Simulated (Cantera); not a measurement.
A closed system holds: 1 mol FeS₂, a varied amount of H₂, 35 mol N₂, at 0.133 bar.

These are equilibrium values from Cantera (NASA tables, ideal gas, pure condensed phases), not measurements of a reactor. Candidate condensed phases: Fe, FeS, FeS₂, S; 16 gas species. Metal and sulfide melt together well below either melting point, which pure phases cannot show. Mutual solubility and eutectic melting of coexisting phases are not modelled. FeS: taken at fixed stoichiometry. Kinetics and transport are ignored.

Stable condensed phases, one row left out:

```
T in °C \ n(H₂) in mol
         4.3 7.2  12  20  34  58  97 160 270 460 780
   1475    A   A   A   A   B   B   C   C   C   C   C
   1375    A   A   A   A   A   B   C   C   C   C   C
   1275    A   A   A   A   A   A   B   C   C   C   C
   1175    A   A   A   A   A   A   B   C   C   C   C
   1075    A   A   A   A   A   A   A   B   C   C   C
    875    A   A   A   A   A   A   A   A   A   B   C
    775    A   A   A   A   A   A   A   A   A   A   B
    675    A   A   A   A   A   A   A   A   A   A   A
    575    A   A   A   A   A   A   A   A   A   A   A
```

A: FeS; B: Fe + FeS; C: Fe.

Give the row for 975 °C.

4.3: FeS; 7.2: FeS; 12: FeS; 20: FeS; 34: FeS; 58: FeS; 97: FeS; 160: FeS; 270: Fe + FeS; 460: Fe; 780: Fe.
